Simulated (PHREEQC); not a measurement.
Part of a PHREEQC output (acid-base model without metal-ligand complexes, phreeqc.dat) (species under 1e-09 mol/kgw left out):

```
Initial solution 1.

-----------------------------Solution composition------------------------------

	Elements           Molality       Moles

	Al                2.400e-02   2.400e-02
	Cl                3.000e-03   3.000e-03
	Fe(3)             9.400e-03   9.400e-03
	S(6)              5.010e-02   5.010e-02

----------------------------Description of solution----------------------------

                                       pH  =   2.464      Charge balance
                                       pe  =   4.000
    Specific Conductance (µS/cm,  25°C)  = 7992
                        Density (g/cm³)  =   1.00322
                               Volume (L)  =   1.00299
                        Activity of water  =   0.998
                 Ionic strength (mol/kgw)  =   2.376e-01
                       Mass of water (kg)  =   1.000e+00
                 Total alkalinity (eq/kg)  =  -2.180e-02
                       Temperature (°C)  =  25.00
                  Electrical balance (eq)  =   3.025e-15
 Percent error, 100*(Cat-|An|)/(Cat+|An|)  =   0.00
                               Iterations  =  12
                                  Total H  = 1.110292e+02
                                  Total O  = 5.571348e+01

----------------------------Distribution of species----------------------------

                                               Log       Log       Log    mole V
   Species          Molality    Activity  Molality  Activity     Gamma  cm³/mol

   H+              4.343e-03   3.435e-03    -2.362    -2.464    -0.102      0.00
   H2O             5.551e+01   9.985e-01     1.744    -0.001     0.000     18.07
Al            2.400e-02
   Al+3            2.397e-02   2.904e-03    -1.620    -2.537    -0.917    -40.75
   AlOH+2          2.863e-05   8.386e-06    -4.543    -5.076    -0.533    -26.89
   Al(OH)2+        2.597e-08   1.910e-08    -7.586    -7.719    -0.133     (0)
Cl            3.000e-03
   Cl-             3.000e-03   2.108e-03    -2.523    -2.676    -0.153     18.49
Fe(3)         9.400e-03
   Fe+3            2.962e-03   3.589e-04    -2.528    -3.445    -0.917     (0)
   FeOH+2          2.403e-03   6.736e-04    -2.619    -3.172    -0.552     (0)
   Fe2(OH)2+4      1.512e-03   1.221e-05    -2.821    -4.913    -2.093     (0)
   Fe3(OH)4+5      3.078e-04   1.654e-07    -3.512    -6.781    -3.270     (0)
   Fe(OH)2+        8.813e-05   6.483e-05    -4.055    -4.188    -0.133     (0)
   Fe(OH)3         2.298e-09   2.428e-09    -8.639    -8.615     0.024     (0)
S(6)          5.010e-02
   SO4-2           4.458e-02   1.223e-02    -1.351    -1.913    -0.562     16.23
   HSO4-           5.519e-03   4.084e-03    -2.258    -2.389    -0.131     40.69

------------------------------Saturation indices-------------------------------

  Phase               SI** log IAP   log K(298 K,   1 atm)

  Al(OH)3(a)       -5.95      4.85   10.80  Al(OH)3
  Fe(OH)3(a)       -0.95      3.95    4.89  Fe(OH)3
  Gibbsite         -3.26      4.85    8.11  Al(OH)3
  Goethite          4.95      3.95   -1.00  FeOOH
  H2(g)           -12.98    -16.08   -3.10  H2
  H2O(g)           -1.50     -0.00    1.50  H2O
  Hematite         11.90      7.89   -4.01  Fe2O3
  O2(g)           -57.33    -60.23   -2.89  O2

**For a gas, SI = log10(fugacity). Fugacity = pressure * phi / 1 atm.
  For ideal gases, phi = 1.
```

**Question.** What share of the S does its main species hold, and what mean charge does dissolved S carry?

**Answer.** SO4-2 holds 89 % of the S; over all its species the charge per S is -1.89.

This is a speciation only: nothing precipitates in the calculation. The solution is supersaturated, for example in Hematite (slow to form), Goethite (slow to form), so a real one may precipitate; this is no full list. Rows of some solids may be left out of the saturation table. The pe isn't typed and stays at its default of 4, so the indices of metals, sulfur and redox gases mean little. The printed conductance leaves out ions that have no diffusion coefficient in the database.
